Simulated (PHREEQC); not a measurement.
PHREEQC input (ion-association model, wateq4f.dat):

```
SOLUTION 1
  temp 25
  units mol/kgw
  pH 7 charge
  Br 0.014
  Zn 0.007
END
```

Output (species under 1e-12 mol/kgw left out):

```
Initial solution 1.

-----------------------------Solution composition------------------------------

	Elements           Molality       Moles

	Br                1.400e-02   1.400e-02
	Zn                7.000e-03   7.000e-03

----------------------------Description of solution----------------------------

                                       pH  =   5.666      Charge balance
                                       pe  =   4.000
                        Activity of water  =   1.000
                 Ionic strength (mol/kgw)  =   2.097e-02
                       Mass of water (kg)  =   1.000e+00
                 Total alkalinity (eq/kg)  =   4.553e-16
                       Temperature (°C)  =  25.00
                  Electrical balance (eq)  =   7.168e-15
 Percent error, 100*(Cat-|An|)/(Cat+|An|)  =   0.00
                               Iterations  =   6
                                  Total H  = 1.110124e+02
                                  Total O  = 5.550622e+01

----------------------------Distribution of species----------------------------

                                               Log       Log       Log    mole V
   Species          Molality    Activity  Molality  Activity     Gamma  cm³/mol

   H+              2.432e-06   2.159e-06    -5.614    -5.666    -0.052      0.00
   OH-             5.362e-09   4.635e-09    -8.271    -8.334    -0.063     (0)
   H2O             5.551e+01   9.996e-01     1.744    -0.000     0.000     18.07
Br            1.400e-02
   Br-             1.398e-02   1.214e-02    -1.854    -1.916    -0.061     (0)
   ZnBr+           1.513e-05   1.314e-05    -4.820    -4.881    -0.061     (0)
   ZnBr2           6.321e-08   6.352e-08    -7.199    -7.197     0.002     (0)
Zn            7.000e-03
   Zn+2            6.982e-03   4.113e-03    -2.156    -2.386    -0.230     (0)
   ZnBr+           1.513e-05   1.314e-05    -4.820    -4.881    -0.061     (0)
   ZnOH+           2.405e-06   2.088e-06    -5.619    -5.680    -0.061     (0)
   ZnBr2           6.321e-08   6.352e-08    -7.199    -7.197     0.002     (0)
   Zn(OH)2         1.105e-08   1.110e-08    -7.957    -7.955     0.002     (0)

------------------------------Saturation indices-------------------------------

  Phase               SI** log IAP   log K(298 K,   1 atm)

  H2(g)           -19.33    -22.48   -3.15  H2
  H2O(g)           -1.51     -0.00    1.51  H2O
  O2(g)           -44.53    -47.42   -2.89  O2
  Zincite(c)       -2.19      8.95   11.14  ZnO
  Zn(OH)2-a        -3.50      8.95   12.45  Zn(OH)2
  Zn(OH)2-b        -2.80      8.95   11.75  Zn(OH)2
  Zn(OH)2-c        -3.25      8.95   12.20  Zn(OH)2
  Zn(OH)2-e        -2.55      8.95   11.50  Zn(OH)2
  Zn(OH)2-g        -2.76      8.95   11.71  Zn(OH)2
  ZnBr2:2H2O      -11.43     -6.22    5.21  ZnBr2:2H2O
  ZnMetal         -36.14    -10.39   25.76  Zn
  ZnO(a)           -2.36      8.95   11.31  ZnO

**For a gas, SI = log10(fugacity). Fugacity = pressure * phi / 1 atm.
  For ideal gases, phi = 1.
```

Precipitation was switched off in this run. Rows of some solids may be left out of the saturation table. The pe isn't typed and stays at its default of 4, so the indices of metals, sulfur and redox gases mean little.
